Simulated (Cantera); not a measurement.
What does this Cantera script print?

```python
import numpy as np
import cantera as ct

gas_names = """
    O2 CL2
""".split()
cond_names = """
    Mg(cr) MgCL2(s) MgO(s)
""".split()


# ... load() reads the species with a 1 bar reference pressure and builds the phases ...
species = {s.name: s for s in load("nasa_gas.yaml", gas_names) + load("nasa_condensed.yaml", cond_names)}
T = 875
g = {n: (s.thermo.h(T) - T * s.thermo.s(T)) / (ct.gas_constant * T * np.log(10)) for n, s in species.items()}
valid = cond_names  # the entries whose range holds T


def stable(la, lb):
    # potentials (over RT ln 10) of the two non-metals from log10 p(O2) and log10 p(CL2) in bar
    mu = {}
    mu["O"] = (g["O2"] + la) / 2
    mu["Cl"] = (g["CL2"] + lb) / 2
    cost = {}
    for n in valid:
        c = species[n].composition
        cost[n] = (g[n] - sum(c.get(e, 0) * m for e, m in mu.items())) / c["Mg"]
    return min(cost, key=cost.get)


results = []
for lb in [0, -1.6, -3.2, -4.8, -6.4, -8, -9.6, -11.2, -12.8, -14.4, -16]:
    row = [stable(la, lb) for la in [-27, -24.9, -22.8, -20.8, -18.7, -16.6, -14.5, -12.5, -10.4, -8.3, -6.2, -4.2, -2.1, 0]]
    results.append(row)
    print(f"{lb:6.1f}  " + " ".join(f"{valid.index(n):x}" for n in row))
print("key: " + ", ".join(f"{i:x} {n}" for i, n in enumerate(valid)))
```

Output:

```
   0.0  1 1 1 1 1 1 1 1 1 1 1 1 1 2
  -1.6  1 1 1 1 1 1 1 1 1 1 1 1 2 2
  -3.2  1 1 1 1 1 1 1 1 1 1 2 2 2 2
  -4.8  1 1 1 1 1 1 1 1 1 2 2 2 2 2
  -6.4  1 1 1 1 1 1 1 2 2 2 2 2 2 2
  -8.0  1 1 1 1 1 2 2 2 2 2 2 2 2 2
  -9.6  1 1 1 1 2 2 2 2 2 2 2 2 2 2
 -11.2  1 1 2 2 2 2 2 2 2 2 2 2 2 2
 -12.8  1 2 2 2 2 2 2 2 2 2 2 2 2 2
 -14.4  2 2 2 2 2 2 2 2 2 2 2 2 2 2
 -16.0  2 2 2 2 2 2 2 2 2 2 2 2 2 2
key: 0 Mg(cr), 1 MgCL2(s), 2 MgO(s)
```

Standard-state values (1 bar) from the NASA 1993 polynomials, evaluated with Cantera. Not in the tables: oxide halides.
